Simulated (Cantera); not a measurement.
Adiabatic ignition

An adiabatic, constant-pressure homogeneous reactor starts with 7.13 % C2H4, 19.5 % O2, 73.4 % N2, equivalence ratio 1.1, at 1000 K and 9.87 atm.

Detailed kinetics in Cantera: GRI-Mech 3.0 (53 species, 325 reactions). GRI-Mech 3.0 was tuned for natural gas; its chemistry of ethylene as a main component is partial and can be far from experiment.

| t (s) | T (K) | x C2H4 | x O2 | x H2 | x NO2 | x H2O2 | x CH2CO | x N2O |
|---|---|---|---|---|---|---|---|---|
| 7.00e-6 | 1000 | 0.0713 | 0.195 | 7.66e-12 | <1e-12 | <1e-12 | <1e-12 | <1e-12 |
| 1.59e-5 | 1000 | 0.0713 | 0.195 | 1.74e-11 | <1e-12 | <1e-12 | <1e-12 | <1e-12 |
| 3.63e-5 | 1000 | 0.0713 | 0.195 | 3.97e-11 | <1e-12 | <1e-12 | <1e-12 | <1e-12 |
| 8.25e-5 | 1000 | 0.0713 | 0.195 | 9.03e-11 | <1e-12 | <1e-12 | <1e-12 | <1e-12 |
| 0.000188 | 1000 | 0.0713 | 0.195 | 2.06e-10 | <1e-12 | <1e-12 | <1e-12 | <1e-12 |
| 0.000427 | 1000 | 0.0713 | 0.195 | 4.68e-10 | <1e-12 | <1e-12 | <1e-12 | <1e-12 |
| 0.000973 | 1000 | 0.0713 | 0.195 | 1.06e-9 | <1e-12 | <1e-12 | <1e-12 | <1e-12 |
| 0.00221 | 1000 | 0.0713 | 0.195 | 2.42e-9 | <1e-12 | <1e-12 | <1e-12 | <1e-12 |
| 0.00504 | 1000 | 0.0713 | 0.195 | 5.52e-9 | <1e-12 | <1e-12 | 1.40e-12 | <1e-12 |
| 0.0115 | 1000 | 0.0713 | 0.195 | 1.26e-8 | <1e-12 | <1e-12 | 4.51e-12 | <1e-12 |
| 0.0261 | 1000 | 0.0713 | 0.195 | 2.86e-8 | <1e-12 | <1e-12 | 2.38e-11 | <1e-12 |
| 0.0594 | 1000 | 0.0713 | 0.195 | 6.51e-8 | <1e-12 | 9.23e-12 | 7.12e-10 | <1e-12 |
| 0.135 | 2800 | <1e-12 | 0.00671 | 0.0103 | 2.37e-6 | 3.95e-7 | <1e-12 | 1.05e-6 |
| 0.308 | 2800 | <1e-12 | 0.00671 | 0.0103 | 2.37e-6 | 3.95e-7 | <1e-12 | 1.05e-6 |
| 0.700 | 2800 | <1e-12 | 0.00671 | 0.0103 | 2.37e-6 | 3.95e-7 | <1e-12 | 1.05e-6 |
x: mole fraction; the columns are a selection and need not sum to one.

* **time of steepest temperature rise**: 78.0 ms
* **temperature at 0.700 s**: 2800 K
* **equilibrium temperature**: 2800 K
* **x(C2H4) at 0.700 s**: <1e-12 (gas-phase equilibrium <1e-12)
* **x(O2) at 0.700 s**: 0.00671 (gas-phase equilibrium 0.00671)
* **x(H2) at 0.700 s**: 0.0103 (gas-phase equilibrium 0.0103)
